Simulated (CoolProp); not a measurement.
The fluid at 268.7 K and 0.105 MPa is compressed adiabatically to 0.602 MPa with isentropic efficiency 0.9. The same conditions are run with several fluids, on thermodynamics alone (safety and materials aside).

Model: reference Helmholtz-energy equation of state of each fluid (sulfur dioxide: Gao 2016; R407C: Lemmon 2003; sulfur hexafluoride: Guder 2009; R1132(E): Akasaka 2024; R1123: Akasaka 2020), in CoolProp. Blends and air are pseudo-pure fits.

**Question.** Rank sulfur dioxide, R407C, sulfur hexafluoride, R1132(E), R1123 by work (kJ/kg), highest first.

**Answer.** sulfur dioxide (79.0), R1132(E) (74.7), R1123 (57.4), R407C (53.8), sulfur hexafluoride (31.1)

```json
[
 {"fluid": "sulfur dioxide", "final temperature (K)": "396.4", "final density (kg/m³)": "12.1"},
 {"fluid": "R407C", "final temperature (K)": "339.5", "final density (kg/m³)": "19.6"},
 {"fluid": "sulfur hexafluoride", "final temperature (K)": "319.9", "final density (kg/m³)": "35.0"},
 {"fluid": "R1132(E)", "final temperature (K)": "351.0", "final density (kg/m³)": "13.8"},
 {"fluid": "R1123", "final temperature (K)": "340.3", "final density (kg/m³)": "18.2"}
]
```
